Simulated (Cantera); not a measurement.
A perfectly stirred reactor is fed with 4.55 % C₂H₄, 25.8 % O₂, 69.7 % N₂, at 1.00 bar; it is adiabatic with a 625 K inlet, and is followed from long to short residence time, starting on the burning branch (τ in s: 0.048, 0.02, 0.008, 0.0033, 0.0013, 0.00055, 0.00022, 9.2e-05, 3.8e-05, 1.5e-05, 6.3e-06).

Cantera simulation using GRI-Mech 3.0 (53 species, 325 reactions); the numbers are that mechanism's predictions, not measurements. GRI-Mech 3.0 was tuned for natural gas; its chemistry of ethylene as a main component is partial and can be far from experiment.

x: mole fraction; the columns are a selection and need not sum to one.

```json
[
 {"τ (s)": "0.048", "T (K)": "2182", "x C₂H₄": "2.20e-6", "x O₂": "0.120", "x HO₂": "3.51e-6", "x OH": "0.00448", "x C₂H₆": "<1e-12"},
 {"τ (s)": "0.020", "T (K)": "2172", "x C₂H₄": "4.40e-6", "x O₂": "0.120", "x HO₂": "3.61e-6", "x OH": "0.00509", "x C₂H₆": "<1e-12"},
 {"τ (s)": "0.0080", "T (K)": "2150", "x C₂H₄": "8.34e-6", "x O₂": "0.120", "x HO₂": "[?]", "x OH": "0.00609", "x C₂H₆": "1.52e-12"},
 {"τ (s)": "0.0033", "T (K)": "2114", "x C₂H₄": "1.48e-5", "x O₂": "0.121", "x HO₂": "[?]", "x OH": "0.00730", "x C₂H₆": "4.73e-12"},
 {"τ (s)": "0.0013", "T (K)": "2059", "x C₂H₄": "2.71e-5", "x O₂": "0.121", "x HO₂": "[?]", "x OH": "0.00853", "x C₂H₆": "1.60e-11"},
 {"τ (s)": "0.00055", "T (K)": "1993", "x C₂H₄": "5.00e-5", "x O₂": "0.122", "x HO₂": "[?]", "x OH": "0.00934", "x C₂H₆": "5.56e-11"},
 {"τ (s)": "0.00022", "T (K)": "1907", "x C₂H₄": "0.000105", "x O₂": "0.124", "x HO₂": "[?]", "x OH": "0.00959", "x C₂H₆": "2.70e-10"},
 {"τ (s)": "9.2e-5", "T (K)": "1811", "x C₂H₄": "0.000248", "x O₂": "0.129", "x HO₂": "[?]", "x OH": "0.00901", "x C₂H₆": "1.81e-9"},
 {"τ (s)": "3.8e-5", "T (K)": "1692", "x C₂H₄": "0.000824", "x O₂": "0.140", "x HO₂": "[?]", "x OH": "0.00731", "x C₂H₆": "2.95e-8"},
 {"τ (s)": "1.5e-5", "T (K)": "625", "x C₂H₄": "0.0455", "x O₂": "0.258", "x HO₂": "<1e-12", "x OH": "<1e-12", "x C₂H₆": "<1e-12"},
 {"τ (s)": "6.3e-6", "T (K)": "625", "x C₂H₄": "0.0455", "x O₂": "0.258", "x HO₂": "<1e-12", "x OH": "<1e-12", "x C₂H₆": "<1e-12"}
]
```

**Question.** What belongs in the gaps?

**Answer.** 
- 0.0080, x HO₂: 4.08e-6
- 0.0033, x HO₂: 5.40e-6
- 0.0013, x HO₂: 8.38e-6
- 0.00055, x HO₂: 1.34e-5
- 0.00022, x HO₂: 2.25e-5
- 9.2e-5, x HO₂: 3.93e-5
- 3.8e-5, x HO₂: 9.06e-5
